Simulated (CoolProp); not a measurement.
The fluid at 293.15 K and 0.0967 MPa is throttled through a valve to 0.0459 MPa with no heat exchange. The same conditions are run with several fluids, on thermodynamics alone (safety and materials aside).

The numbers come from the reference Helmholtz-energy equation of state of each fluid (R152A: Outcalt 1996; CH3F (R41): Lemmon 2006; R1123: Akasaka 2020; CF3OCH3 (HFE-143m): Akasaka 2012; hydrogen chloride: Thol 2018) in CoolProp.

Problem. Rank R152A, CH3F (R41), R1123, CF3OCH3 (HFE-143m), hydrogen chloride by temperature change (K), highest first.

Solution. R1123 (-0.7), hydrogen chloride (-0.8), CH3F (R41) (-1.0), CF3OCH3 (HFE-143m) (-1.3), R152A (-1.5)

```tsv
fluid	final density (kg/m³)
R152A	1.26
CH3F (R41)	0.646
R1123	1.56
CF3OCH3 (HFE-143m)	1.92
hydrogen chloride	0.691
```
